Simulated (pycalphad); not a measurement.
## Phase fractions of Al-2.915Si-4.006C (wt.%)

Source of the numbers: pycalphad with the COST 507 light-alloy database (1999); pressure 1 atm. The database dates from 1999; later assessments differ in places, in temperatures and in the compounds included. Phase fractions are per mole of atoms.

| T (°C) | liquid | AL4C3 | AL8SIC7 | fcc | AL4SIC4 | diamond (Si) |
|---|---|---|---|---|---|---|
| 1577 | 0.810 | 0.190 | - | - | - | - |
| 1502 | [?] | [?] | - | - | - | - |
| 1427 | [?] | [?] | - | - | - | - |
| 1352 | 0.801 | 0.199 | - | - | - | - |
| 1277 | 0.800 | 0.200 | - | - | - | - |
| 1202 | 0.800 | 0.200 | - | - | - | - |
| 1127 | 0.800 | 0.200 | - | - | - | - |
| 1052 | 0.800 | 0.200 | - | - | - | - |
| 977 | 0.800 | 0.200 | - | - | - | - |
| 902 | 0.800 | 0.200 | - | - | - | - |
| 827 | 0.802 | 0.090 | 0.108 | - | - | - |
| 752 | 0.804 | - | 0.196 | - | - | - |
| 677 | 0.804 | - | 0.196 | - | - | - |
| 602 | - | - | 0.053 | 0.806 | 0.141 | - |
| 527 | - | - | - | 0.807 | 0.193 | - |
| 452 | - | - | - | 0.805 | 0.193 | 0.001 |
| 377 | - | - | 0.196 | 0.791 | - | 0.013 |
| 302 | - | - | 0.196 | 0.790 | - | 0.014 |
| 227 | - | - | 0.196 | 0.790 | - | 0.014 |

Some entries are withheld; supply them.


- 1502, liquid: 0.805
- 1502, AL4C3: 0.195
- 1427, liquid: 0.802
- 1427, AL4C3: 0.198

Database names, with the compositions (at.%) that they take in these runs: AL4C3: Al 57 C 43; AL8SIC7: Al 50 C 44 Si 6; AL4SIC4: Al 44 C 44 Si 11.
